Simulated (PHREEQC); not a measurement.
Spent oxide etchant: speciation

A solution holds 0.0049 mol/kgw HF, 0.011 mol/kgw H2SiF6, 0.0015 mol/kgw H3BO3 and 0.00073 mol/kgw H2SO4, at 25 °C. Closed to the air; pH follows from the charge balance.

The numbers come from PHREEQC with the ion-association model, phreeqc.dat.

**Question.** Give the saturation index SI = log(IAP/K) of Chalcedony (SiO2), Quartz (SiO2), SiO2(a) (SiO2), before anything precipitates. Which could form?

**Answer.** Chalcedony +0.42; Quartz +0.85; SiO2(a) -0.42. Supersaturated: Chalcedony, Quartz. (pH 1.70.)

SiF6-2 is the database's only silicon fluoride. Real BF4- forms and hydrolyses slowly; the run takes it at equilibrium.
